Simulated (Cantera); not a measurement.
An isothermal, constant-pressure homogeneous reactor starts with CH4 : H2 : CO2 = 0.0027 : 1 : 0.0076 (molar parts), at 1975 K and 0.132 atm. Integrator tolerance rtol = 1e-08.

Cantera simulation using GRI-Mech 3.0 (53 species, 325 reactions); the numbers are that mechanism's predictions, not measurements.

What does this change do: H2 1 to 0.11 parts?


```tsv
quantity	before	after
x(CH4) at 5.00 s	8.51e-5 (gas-phase equilibrium 2.05e-9)	1.22e-9 (gas-phase equilibrium 1.47e-9)
x(H2) at 5.00 s	0.981 (gas-phase equilibrium 0.981)	0.877 (gas-phase equilibrium 0.877)
x(CO2) at 5.00 s	1.14e-5 (gas-phase equilibrium 1.10e-5)	0.000785 (gas-phase equilibrium 0.000785)
x(CH2CO) at 5.00 s	2.65e-9 (gas-phase equilibrium <1e-12)	<1e-12 (gas-phase equilibrium <1e-12)
x(CO) at 5.00 s	0.00978 (gas-phase equilibrium 0.0101)	0.0810 (gas-phase equilibrium 0.0810)
x(CH2) at 5.00 s	3.11e-8 (gas-phase equilibrium <1e-12)	<1e-12 (gas-phase equilibrium <1e-12)
x(H2O2) at 5.00 s	<1e-12 (gas-phase equilibrium <1e-12)	<1e-12 (gas-phase equilibrium <1e-12)
```
